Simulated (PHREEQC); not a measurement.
Part of a PHREEQC output (ion-association model, phreeqc.dat) (species under 1e-09 mol/kgw left out):

```
Initial solution 1.

-----------------------------Solution composition------------------------------

	Elements           Molality       Moles

	Cl                2.600e-02   2.600e-02
	Cu(2)             1.300e-02   1.300e-02
	Na                2.200e-01   2.200e-01
	S(6)              1.200e-01   1.200e-01

----------------------------Description of solution----------------------------

                                       pH  =   2.214      Charge balance
                                       pe  =   4.000
    Specific Conductance (µS/cm,  25°C)  = 19918
                        Density (g/cm³)  =   1.02623
                               Volume (L)  =   0.99232
                        Activity of water  =   0.994
                 Ionic strength (mol/kgw)  =   3.093e-01
                       Mass of water (kg)  =   1.000e+00
                 Total alkalinity (eq/kg)  =  -2.000e-02
                       Temperature (°C)  =  25.00
                           Pressure (atm)  = 300.00
                  Electrical balance (eq)  =  -8.271e-15
 Percent error, 100*(Cat-|An|)/(Cat+|An|)  =  -0.00
                               Iterations  =  10
                                  Total H  = 1.110324e+02
                                  Total O  = 5.598622e+01

----------------------------Distribution of species----------------------------

                                               Log       Log       Log    mole V
   Species          Molality    Activity  Molality  Activity     Gamma  cm³/mol

   H+              7.786e-03   6.103e-03    -2.109    -2.214    -0.106      0.00
   H2O             5.551e+01   9.939e-01     1.744    -0.003     0.000     17.83
Cl            2.600e-02
   Cl-             2.587e-02   1.778e-02    -1.587    -1.750    -0.163     18.70
   CuCl+           1.294e-04   8.920e-05    -3.888    -4.050    -0.162      1.30
   CuCl2           6.932e-07   7.444e-07    -6.159    -6.128     0.031     31.02
Cu(2)         1.300e-02
   Cu+2            6.829e-03   1.998e-03    -2.166    -2.699    -0.534    -23.08
   CuSO4           6.041e-03   6.487e-03    -2.219    -2.188     0.031     13.09
   CuCl+           1.294e-04   8.920e-05    -3.888    -4.050    -0.162      1.30
   CuCl2           6.932e-07   7.444e-07    -6.159    -6.128     0.031     31.02
   CuOH+           4.427e-09   3.052e-09    -8.354    -8.515    -0.162     (0)
Na            2.200e-01
   Na+             1.996e-01   1.463e-01    -0.700    -0.835    -0.135      0.07
   NaSO4-          2.045e-02   1.478e-02    -1.689    -1.830    -0.141     16.79
S(6)          1.200e-01
   SO4-2           8.130e-02   2.056e-02    -1.090    -1.687    -0.597     15.13
   NaSO4-          2.045e-02   1.478e-02    -1.689    -1.830    -0.141     16.79
   HSO4-           1.221e-02   8.991e-03    -1.913    -2.046    -0.133     40.12
   CuSO4           6.041e-03   6.487e-03    -2.219    -2.188     0.031     13.09

------------------------------Saturation indices-------------------------------

  Phase               SI** log IAP   log K(298 K, 300 atm)

  H2(g)           -12.48    -15.73   -3.25  H2
  H2O(g)           -1.41     -0.00    1.41  H2O
  Halite           -4.20     -2.58    1.61  NaCl
  O2(g)           -58.15    -61.20   -3.05  O2

**For a gas, SI = log10(fugacity). Fugacity = pressure * phi / 1 atm.
  For ideal gases, phi = 1.
```

Question: What share of the S does its main species hold, and what mean charge does dissolved S carry?

Answer: SO4-2 holds 68 % of the S; over all its species the charge per S is -1.63.

No solid was allowed to form. Complexes and solids missing from the database can't appear. Under pressure, the constants of complexes without a molar volume in the database are unreliable. Rows of some solids may be left out of the saturation table. The pe isn't typed and stays at its default of 4, so the indices of metals, sulfur and redox gases mean little. Solids without a molar volume get a wrong pressure term in the table.
